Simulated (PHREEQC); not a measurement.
Predominance of Cd at 25 °C: total Cd 4e-05 mol/kgw, in an inert sodium salt; pH is set by adding NaOH or an inert acid, and the ionic strength runs from 0.10 to 0.63 mol/kgw over the map. No CO2 enters from the air. The second axis is log10 of total C(4) in mol/kgw; Cd is present as Cd, under 0.21 atm of O2. Only these solids could form: Cd(OH)2, Otavite.  Each point names the form that holds most of the Cd.

Equilibrium calculation in PHREEQC: ion-association model, wateq4f.dat.

```
log total C(4) | pH from 4 to 13 in steps of 0.56
    -1 | 1 1 1 3 3 3 3 3 3 3 3 3 3 3 2 2 2
  -1.5 | 1 1 1 1 3 3 3 3 3 3 3 3 3 3 2 2 2
    -2 | 1 1 1 1 3 3 3 3 3 3 3 3 3 3 2 2 2
  -2.5 | 1 1 1 1 1 3 3 3 3 3 3 3 3 2 2 2 2
    -3 | 1 1 1 1 1 3 3 3 3 3 3 3 3 2 2 2 2
  -3.5 | 1 1 1 1 1 1 3 3 3 3 3 3 3 2 2 2 2
    -4 | 1 1 1 1 1 1 1 3 3 3 3 3 2 2 2 2 2
  -4.5 | 1 1 1 1 1 1 1 1 3 3 3 2 2 2 2 2 2
    -5 | 1 1 1 1 1 1 1 1 1 1 2 2 2 2 2 2 2
  -5.5 | 1 1 1 1 1 1 1 1 1 1 2 2 2 2 2 2 2
    -6 | 1 1 1 1 1 1 1 1 1 1 2 2 2 2 2 2 2
  -6.5 | 1 1 1 1 1 1 1 1 1 1 2 2 2 2 2 2 2
    -7 | 1 1 1 1 1 1 1 1 1 1 2 2 2 2 2 2 2
```

Key: 1 = Cd+2, 2 = Cd(OH)2 (solid), 3 = Otavite (solid).

Phases and species missing from the database can't appear, and slow reactions may keep a real system off this map.
